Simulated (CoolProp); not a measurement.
The fluid at 298.15 K and 0.421 MPa is throttled through a valve to 0.228 MPa with no heat exchange. The same conditions are run with several fluids, on thermodynamics alone (safety and materials aside).

Computed with CoolProp (reference Helmholtz-energy equation of state of each fluid (nitrogen: Span 2000; R1123: Akasaka 2020; R410A: Lemmon 2003; C3F8 (R218): Lemmon 2006; chlorine: Thol 2021)). Blends and air are pseudo-pure fits.

**Question.** Rank nitrogen, R1123, R410A, C3F8 (R218), chlorine by temperature change (K), highest first.

**Answer.** nitrogen (-0.4), R1123 (-2.6), C3F8 (R218) (-2.8), R410A (-4.0), chlorine (-5.9)

| fluid | final density (kg/m³) |
|---|---|
| nitrogen | 2.58 |
| R1123 | 7.82 |
| R410A | 6.99 |
| C3F8 (R218) | 18.4 |
| chlorine | 6.87 |
